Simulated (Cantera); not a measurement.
Gas-phase reforming

A perfectly stirred reactor is fed with 50.0 % CH4, 50.0 % CO2, at 24.0 bar; it is held at 1550 K, and followed from long to short residence time.

Computed with Cantera and GRI-Mech 3.0 (53 species, 325 reactions). The pressure lies above the range GRI-Mech 3.0 was tuned for (to about 10 atm).

```csv
τ (s),x CH4,x CO2,x O2,x O,x OH,x CH2CO,x H2O2
0.43,0.167,0.155,<1e-12,<1e-12,9.54e-8,3.19e-5,<1e-12
0.14,0.189,0.211,<1e-12,<1e-12,9.31e-8,3.61e-5,<1e-12
0.046,0.258,0.308,<1e-12,<1e-12,5.94e-8,2.09e-5,<1e-12
0.015,0.359,0.416,<1e-12,<1e-12,2.36e-8,5.64e-6,<1e-12
0.0048,0.437,0.474,<1e-12,<1e-12,7.61e-9,9.36e-7,<1e-12
0.0016,0.476,0.494,<1e-12,<1e-12,2.35e-9,1.02e-7,<1e-12
0.00051,0.493,0.499,<1e-12,<1e-12,6.92e-10,6.48e-9,<1e-12
0.00017,0.498,0.500,<1e-12,<1e-12,2.99e-10,4.16e-10,<1e-12
```
x: mole fraction; the columns are a selection and need not sum to one.
